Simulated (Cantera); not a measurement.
## Ignition delay

Mixture: 6.34 % C2H4, 11.9 % O2, 81.7 % N2, equivalence ratio 1.6, at 1.88 atm, adiabatic and at constant pressure. Ignition delay is the time to a rise of 400 K.

Cantera simulation using GRI-Mech 3.0 (53 species, 325 reactions); the numbers are that mechanism's predictions, not measurements. GRI-Mech 3.0 was tuned for natural gas; its chemistry of ethylene as a main component is partial and can be far from experiment.

```
T0 (K)  delay (ms)
------  ----------
1248         0.229
1348        0.0586
1448        0.0301
1548        0.0192
1648        0.0136
1748        0.0102
1848       0.00789
1948       0.00628
```

```
Quantity                                                Value
--------------------------------------------------  ---------
apparent activation energy between 1748 and 1948 K  68 kJ/mol
```
